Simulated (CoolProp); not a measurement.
A single-stage vapour-compression cycle with the fluid: evaporating at 282.15 K (dew point), condensing at 302.15 K (bubble point), superheat 0 K, subcooling 2 K, compressor efficiency 0.7, no pressure losses. The same conditions are run with several fluids, on thermodynamics alone (safety and materials aside).

The numbers come from the reference Helmholtz-energy equation of state of each fluid (R134a: Tillner-Roth 1994; R1132(E): Akasaka 2024; R1123: Akasaka 2020; hydrogen sulfide: Lemmon 2006; hydrogen chloride: Thol 2018; R21: Platzer 1990) in CoolProp. The equations of Platzer and Polt are older, rougher fits.

```tsv
fluid	cooling COP	pressure ratio	discharge temperature (K)	refrigerating effect (kJ/kg)	volumetric capacity (kJ/m³)
R134a	9.02	1.87	309.7	166	3260
R1132(E)	8.65	1.72	315.5	206	7260
R1123	8.16	1.67	311.7	132	8360
hydrogen sulfide	8.86	1.67	332.4	408	9140
hydrogen chloride	7.75	1.59	325.9	248	17800
R21	9.39	2.05	323.5	221	1020
```
